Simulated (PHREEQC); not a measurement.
Solution A (0.26 mol/kgw HF, 0.00028 mol/kgw (CH3)4NF and 0.003 mol/kgw H3PO4) is mixed with solution B (0.015 mol/kgw HF, 0.0035 mol/kgw H2SiF6, 0.052 mol/kgw H3AsO4 and 0.00024 mol/kgw H2SO4) at 25 °C; shares are by mass of water, 1 kg in all. Oxygen alone is held at its pressure in air (log pO2 = -0.68). CO2 from the air is kept out. The run lets SiO2(a) precipitate or redissolve, and no other solid.

Equilibrium calculation in PHREEQC: ion-association model, wateq4f.dat.

Q: Predict H3AsO4 (mol/kgw), H3PO4 (mol/kgw), HF (mol/kgw) at share of solution B = 0.1, 0.3.

A: 
```tsv
share of solution B	H3AsO4 (mol/kgw)	H3PO4 (mol/kgw)	HF (mol/kgw)
0.1	0.00362	0.00170	0.131
0.3	0.0111	0.00136	0.111
```

(CH3)4N+ isn't in the database: it is added as a free cation with an ion size of 4 Å. wateq4f.dat counts part of the HF as a dimer, H2F2, which phreeqc.dat doesn't know; its constant is uncertain. H3PO4, which wateq4f.dat lacks, is added to it with the constant of phreeqc.dat. SiF6-2 is the database's only silicon fluoride.
